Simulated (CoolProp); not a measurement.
The fluid at 477.53 K and 0.602 MPa is throttled through a valve to 0.145 MPa with no heat exchange. The same conditions are run with several fluids, on thermodynamics alone (safety and materials aside).

Model: reference Helmholtz-energy equation of state of each fluid (toluene: Lemmon 2006; R123: Younglove 1994; benzene: Thol 2012; R1123: Akasaka 2020; carbonyl sulfide: Lemmon 2006), in CoolProp.

Task: Rank toluene, R123, benzene, R1123, carbonyl sulfide by temperature change (K), highest first.

Result: R1123 (-1.8), carbonyl sulfide (-3.2), R123 (-4.2), benzene (-5.8), toluene (-7.8)

| fluid | final density (kg/m³) |
|---|---|
| toluene | 3.52 |
| R123 | 5.70 |
| benzene | 2.94 |
| R1123 | 3.02 |
| carbonyl sulfide | 2.22 |
